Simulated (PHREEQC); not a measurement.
PHREEQC input (ion-association model, wateq4f.dat):

```
SOLUTION 1
  temp 25
  units mmol/kgw
  pH 7 charge
  N(5) 10.4
  Ni 5.2
  S(6) 19
  Na 38
  Cl 0.41
END
```

Output (species under 1e-12 mol/kgw left out):

```
Initial solution 1.

-----------------------------Solution composition------------------------------

	Elements           Molality       Moles

	Cl                4.100e-04   4.100e-04
	N(5)              1.040e-02   1.040e-02
	Na                3.800e-02   3.800e-02
	Ni                5.200e-03   5.200e-03
	S(6)              1.900e-02   1.900e-02

----------------------------Description of solution----------------------------

                                       pH  =   3.689      Charge balance
                                       pe  =   4.000
                        Activity of water  =   0.999
                 Ionic strength (mol/kgw)  =   6.275e-02
                       Mass of water (kg)  =   1.000e+00
                 Total alkalinity (eq/kg)  =  -4.100e-04
                       Temperature (°C)  =  25.00
                  Electrical balance (eq)  =   2.019e-12
 Percent error, 100*(Cat-|An|)/(Cat+|An|)  =   0.00
                               Iterations  =   7
                                  Total H  = 1.110128e+02
                                  Total O  = 5.561342e+01

----------------------------Distribution of species----------------------------

                                               Log       Log       Log    mole V
   Species          Molality    Activity  Molality  Activity     Gamma  cm³/mol

   H+              2.424e-04   2.047e-04    -3.615    -3.689    -0.073      0.00
   OH-             6.138e-11   4.884e-11   -10.212   -10.311    -0.099     (0)
   H2O             5.551e+01   9.988e-01     1.744    -0.001     0.000     18.07
Cl            4.100e-04
   Cl-             4.086e-04   3.258e-04    -3.389    -3.487    -0.098     (0)
   NiCl+           1.442e-06   1.165e-06    -5.841    -5.934    -0.093     (0)
   NiCl2           1.358e-09   1.378e-09    -8.867    -8.861     0.006     (0)
N(5)          1.040e-02
   NO3-            1.040e-02   8.214e-03    -1.983    -2.085    -0.102     (0)
Na            3.800e-02
   Na+             3.676e-02   2.978e-02    -1.435    -1.526    -0.091     (0)
   NaSO4-          1.243e-03   1.014e-03    -2.906    -2.994    -0.088     (0)
Ni            5.200e-03
   Ni+2            3.339e-03   1.423e-03    -2.476    -2.847    -0.370     (0)
   NiSO4           1.858e-03   1.885e-03    -2.731    -2.725     0.006     (0)
   Ni(SO4)2-2      1.613e-06   6.878e-07    -5.792    -6.163    -0.370     (0)
   NiCl+           1.442e-06   1.165e-06    -5.841    -5.934    -0.093     (0)
   NiCl2           1.358e-09   1.378e-09    -8.867    -8.861     0.006     (0)
   NiOH+           1.186e-09   9.586e-10    -8.926    -9.018    -0.093     (0)
S(6)          1.900e-02
   SO4-2           1.573e-02   6.793e-03    -1.803    -2.168    -0.365     (0)
   NiSO4           1.858e-03   1.885e-03    -2.731    -2.725     0.006     (0)
   NaSO4-          1.243e-03   1.014e-03    -2.906    -2.994    -0.088     (0)
   HSO4-           1.676e-04   1.352e-04    -3.776    -3.869    -0.093     (0)
   Ni(SO4)2-2      1.613e-06   6.878e-07    -5.792    -6.163    -0.370     (0)

------------------------------Saturation indices-------------------------------

  Phase               SI** log IAP   log K(298 K,   1 atm)

  Bunsenite        -7.92      4.53   12.45  NiO
  H2(g)           -15.38    -18.53   -3.15  H2
  H2O(g)           -1.51     -0.00    1.51  H2O
  Halite           -6.60     -5.01    1.58  NaCl
  Mirabilite       -4.11     -5.23   -1.11  Na2SO4:10H2O
  Morenosite       -2.66     -5.02   -2.36  NiSO4:7H2O
  Ni(OH)2          -6.27      4.53   10.80  Ni(OH)2
  Ni4(OH)6SO4     -23.42      8.58   32.00  Ni4(OH)6SO4
  O2(g)           -52.43    -55.33   -2.89  O2
  Retgersite       -2.98     -5.02   -2.04  NiSO4:6H2O
  Thenardite       -5.04     -5.22   -0.18  Na2SO4

**For a gas, SI = log10(fugacity). Fugacity = pressure * phi / 1 atm.
  For ideal gases, phi = 1.
```

This is a speciation only: nothing precipitates in the calculation. Rows of some solids may be left out of the saturation table. The pe isn't typed and stays at its default of 4, so the indices of metals, sulfur and redox gases mean little.
